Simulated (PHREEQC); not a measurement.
Part of a PHREEQC output (ion-association model, wateq4f.dat) (species under 1e-09 mol/kgw left out):

```
Initial solution 1.

-----------------------------Solution composition------------------------------

	Elements           Molality       Moles

	Cl                6.038e-03   6.038e-03
	Cu(2)             2.800e-03   2.800e-03
	Fe(3)             2.000e-03   2.000e-03
	N(5)              5.600e-03   5.600e-03

----------------------------Description of solution----------------------------

                                       pH  =   2.900      Charge balance
                                       pe  =   4.000
                        Activity of water  =   1.000
                 Ionic strength (mol/kgw)  =   1.831e-02
                       Mass of water (kg)  =   1.000e+00
                 Total alkalinity (eq/kg)  =  -4.038e-03
                       Temperature (°C)  =  10.00
                  Electrical balance (eq)  =  -1.196e-11
 Percent error, 100*(Cat-|An|)/(Cat+|An|)  =  -0.00
                               Iterations  =   9
                                  Total H  = 1.110152e+02
                                  Total O  = 5.552438e+01

----------------------------Distribution of species----------------------------

                                               Log       Log       Log    mole V
   Species          Molality    Activity  Molality  Activity     Gamma  cm³/mol

   H+              1.405e-03   1.258e-03    -2.852    -2.900    -0.048      0.00
   H2O             5.551e+01   9.997e-01     1.744    -0.000     0.000     18.02
Cl            6.038e-03
   Cl-             5.982e-03   5.233e-03    -2.223    -2.281    -0.058     (0)
   FeCl+2          4.110e-05   2.472e-05    -4.386    -4.607    -0.221     (0)
   CuCl+           1.265e-05   1.109e-05    -4.898    -4.955    -0.057     (0)
   FeCl2+          1.086e-06   9.534e-07    -5.964    -6.021    -0.057     (0)
   CuCl2           2.617e-08   2.628e-08    -7.582    -7.580     0.002     (0)
Cu(2)         2.800e-03
   Cu+2            2.787e-03   1.707e-03    -2.555    -2.768    -0.213     (0)
   CuCl+           1.265e-05   1.109e-05    -4.898    -4.955    -0.057     (0)
   CuCl2           2.617e-08   2.628e-08    -7.582    -7.580     0.002     (0)
   CuOH+           1.548e-08   1.356e-08    -7.810    -7.868    -0.057     (0)
Fe(3)         2.000e-03
   FeOH+2          8.690e-04   5.227e-04    -3.061    -3.282    -0.221     (0)
   Fe+3            7.011e-04   2.581e-04    -3.154    -3.588    -0.434     (0)
   Fe2(OH)2+4      1.137e-04   1.412e-05    -3.944    -4.850    -0.906     (0)
   Fe(OH)2+        8.566e-05   7.557e-05    -4.067    -4.122    -0.054     (0)
   FeCl+2          4.110e-05   2.472e-05    -4.386    -4.607    -0.221     (0)
   Fe3(OH)4+5      2.492e-05   9.577e-07    -4.604    -6.019    -1.415     (0)
   FeCl2+          1.086e-06   9.534e-07    -5.964    -6.021    -0.057     (0)
   Fe(OH)3         3.871e-09   3.888e-09    -8.412    -8.410     0.002     (0)
N(5)          5.600e-03
   NO3-            5.600e-03   4.883e-03    -2.252    -2.311    -0.059     (0)

------------------------------Saturation indices-------------------------------

  Phase               SI** log IAP   log K(283 K,   1 atm)

  Atacamite        -7.18      0.88    8.07  Cu2(OH)3Cl
  Cu(OH)2          -6.20      3.03    9.23  Cu(OH)2
  Cu2(OH)3NO3      -9.06      0.85    9.91  Cu2(OH)3NO3
  Fe(OH)2.7Cl.3     6.60      3.56   -3.04  Fe(OH)2.7Cl0.3
  Fe(OH)3(a)        0.22      5.11    4.89  Fe(OH)3
  Goethite          5.55      5.11   -0.44  FeOOH
  H2(g)           -13.80    -16.88   -3.08  H2
  H2O(g)           -1.92     -0.00    1.92  H2O
  Hematite         13.04     10.23   -2.81  Fe2O3
  Maghemite         3.84     10.23    6.39  Fe2O3
  Melanothallite  -11.54     -7.33    4.21  CuCl2
  O2(g)           -60.95    -63.71   -2.77  O2
  Tenorite         -5.18      3.03    8.21  CuO

**For a gas, SI = log10(fugacity). Fugacity = pressure * phi / 1 atm.
  For ideal gases, phi = 1.
```

Problem. What share of the Fe does its main species hold, and what mean charge does dissolved Fe carry?

Solution. FeOH+2 holds 43 % of the Fe; over all its species the charge per Fe is 2.29.

No solid was allowed to form. The solution is supersaturated, for example in Hematite (slow to form), Goethite (slow to form), so a real one may precipitate; this is no full list. Species that the database lacks are ignored. At this temperature some constants are extrapolated from 25 °C, and those without enthalpy data are left unchanged. Rows of some solids may be left out of the saturation table. The pe isn't typed and stays at its default of 4, so the indices of metals, sulfur and redox gases mean little. Solids whose constants lack an enthalpy keep their 25 °C log K in the table.
